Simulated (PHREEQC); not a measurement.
PHREEQC input (ion-association model, phreeqc.dat):

```
SOLUTION 1
  temp 35
  units mol/kgw
  pH 7 charge
  Na 0.039
  Cl 0.0105
  Ba 0.0025
  Li 0.0055
END
```

Output (species under 1e-12 mol/kgw left out):

```
Initial solution 1.

-----------------------------Solution composition------------------------------

	Elements           Molality       Moles

	Ba                2.500e-03   2.500e-03
	Cl                1.050e-02   1.050e-02
	Li                5.500e-03   5.500e-03
	Na                3.900e-02   3.900e-02

----------------------------Description of solution----------------------------

                                       pH  =  12.177      Charge balance
                                       pe  =   4.000
    Specific Conductance (µS/cm,  35°C)  = 11729
                        Density (g/cm³)  =   0.99634
                               Volume (L)  =   1.00600
                        Activity of water  =   0.998
                 Ionic strength (mol/kgw)  =   5.187e-02
                       Mass of water (kg)  =   1.000e+00
                 Total alkalinity (eq/kg)  =   3.900e-02
                       Temperature (°C)  =  35.00
                  Electrical balance (eq)  =  -5.690e-16
 Percent error, 100*(Cat-|An|)/(Cat+|An|)  =  -0.00
                               Iterations  =   6
                                  Total H  = 1.110514e+02
                                  Total O  = 5.554522e+01

----------------------------Distribution of species----------------------------

                                               Log       Log       Log    mole V
   Species          Molality    Activity  Molality  Activity     Gamma  cm³/mol

   OH-             3.893e-02   3.138e-02    -1.410    -1.503    -0.094     -3.59
   H2O             5.551e+01   9.984e-01     1.744    -0.001     0.000     18.12
Ba            2.500e-03
   Ba+2            2.434e-03   1.073e-03    -2.614    -2.969    -0.356    -11.68
   BaOH+           6.650e-05   5.456e-05    -4.177    -4.263    -0.086     (0)
Cl            1.050e-02
   Cl-             1.050e-02   8.495e-03    -1.979    -2.071    -0.092     18.46
Li            5.500e-03
   Li+             5.500e-03   4.559e-03    -2.260    -2.341    -0.081     -1.46
Na            3.900e-02
   Na+             3.900e-02   3.198e-02    -1.409    -1.495    -0.086     -0.76

------------------------------Saturation indices-------------------------------

  Phase               SI** log IAP   log K(308 K,   1 atm)

  H2(g)           -32.43    -35.55   -3.12  H2
  H2O(g)           -1.26     -0.00    1.26  H2O
  Halite           -5.14     -3.57    1.58  NaCl
  O2(g)           -15.21    -18.17   -2.96  O2

**For a gas, SI = log10(fugacity). Fugacity = pressure * phi / 1 atm.
  For ideal gases, phi = 1.
```

This is a speciation only: nothing precipitates in the calculation. Species that the database lacks are ignored. Rows of some solids may be left out of the saturation table. The pe isn't typed and stays at its default of 4, so the indices of metals, sulfur and redox gases mean little. Solids whose constants lack an enthalpy keep their 25 °C log K in the table.
